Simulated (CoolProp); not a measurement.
A single-stage vapour-compression cycle with the fluid: evaporating at 304.15 K (dew point), condensing at 353.15 K (bubble point), superheat 8 K, subcooling 0 K, compressor efficiency 0.8, no pressure losses. The same conditions are run with several fluids, on thermodynamics alone (safety and materials aside).

Values from CoolProp's reference Helmholtz-energy equation of state of each fluid (n-butane: Bücker 2006; dimethyl ether: Wu 2011; R365MFC: Lemmon 2016; carbonyl sulfide: Lemmon 2006; R1234ze(Z): Akasaka 2019; cyclohexane: Zhou 2014).

```json
[
 {"fluid": "n-butane", "cooling COP": "3.76", "pressure ratio": "3.46", "discharge temperature (K)": "358.1", "refrigerating effect (kJ/kg)": "240", "volumetric capacity (kJ/m³)": "1700"},
 {"fluid": "dimethyl ether", "cooling COP": "3.73", "pressure ratio": "3.19", "discharge temperature (K)": "375.8", "refrigerating effect (kJ/kg)": "275", "volumetric capacity (kJ/m³)": "3870"},
 {"fluid": "R365MFC", "cooling COP": "3.83", "pressure ratio": "4.89", "discharge temperature (K)": "353.2", "refrigerating effect (kJ/kg)": "130", "volumetric capacity (kJ/m³)": "551"},
 {"fluid": "carbonyl sulfide", "cooling COP": "3.42", "pressure ratio": "2.75", "discharge temperature (K)": "400.4", "refrigerating effect (kJ/kg)": "168", "volumetric capacity (kJ/m³)": "6900"},
 {"fluid": "R1234ze(Z)", "cooling COP": "3.89", "pressure ratio": "3.95", "discharge temperature (K)": "365.3", "refrigerating effect (kJ/kg)": "142", "volumetric capacity (kJ/m³)": "1470"},
 {"fluid": "cyclohexane", "cooling COP": "4.23", "pressure ratio": "5.85", "discharge temperature (K)": "362.7", "refrigerating effect (kJ/kg)": "301", "volumetric capacity (kJ/m³)": "167"}
]
```

The compression ends wet for: R365MFC.
